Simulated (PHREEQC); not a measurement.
**Spent oxide etchant: speciation**

Consider water at 25 °C with 96 mmol/kgw HF, 5 mmol/kgw (NH4)2SiF6, 150 mmol/kgw H3PO4 and 19 mmol/kgw H2SO4. Closed to the air; pH follows from the charge balance.

The numbers come from PHREEQC with the ion-association model, phreeqc.dat.

Each row changes one thing in this solution. This is a speciation only: nothing precipitates in the calculation.

| case | pH | ionic strength (mol/kgw) | H3PO4 (mol/kgw) | H2PO4- (mol/kgw) | HSO4- (mol/kgw) | SO4-2 (mol/kgw) | SI of Quartz (SiO2) |
|---|---|---|---|---|---|---|---|
| as made | 1.36 | 0.0727 | 0.126 | 0.0245 | 0.0129 | 0.00585 | -6.40 |
| H3PO4 from 0.15 to 0.75 mol/kgw | … | 0.118 | 0.675 | 0.0746 | 0.0147 | 0.00409 | -6.00 |
| temperature from 25 to 45 °C | 1.40 | 0.0669 | 0.128 | 0.0220 | 0.0143 | 0.00448 | -5.05 |
| HF from 0.096 to 0.0864 mol/kgw | 1.36 | 0.0725 | … | 0.0246 | 0.0128 | 0.00587 | … |
| 0.0038 mol/kgw TMAH added | 1.38 | 0.0743 | 0.124 | 0.0256 | 0.0126 | 0.00607 | -6.44 |
| temperature from 25 to 15 °C | 1.34 | 0.0759 | 0.124 | 0.0261 | 0.0122 | … | -7.07 |
| H3PO4 from 0.15 to 0.165 mol/kgw | 1.35 | 0.0743 | 0.139 | 0.0264 | 0.0130 | … | -6.38 |

Q: What belongs in the gaps?

A: 
- H3PO4 from 0.15 to 0.75 mol/kgw, pH: 1.09
- HF from 0.096 to 0.0864 mol/kgw, H3PO4 (mol/kgw): 0.125
- HF from 0.096 to 0.0864 mol/kgw, SI of Quartz (SiO2): -6.13
- temperature from 25 to 15 °C, SO4-2 (mol/kgw): 0.00651
- H3PO4 from 0.15 to 0.165 mol/kgw, SO4-2 (mol/kgw): 0.00575

(CH3)4N+ isn't in the database: it is added as a free cation with an ion size of 4 Å. Away from 25 °C the constants follow the database's enthalpies or fits; those with neither stay at their 25 °C values. SiF6-2 is the database's only silicon fluoride.
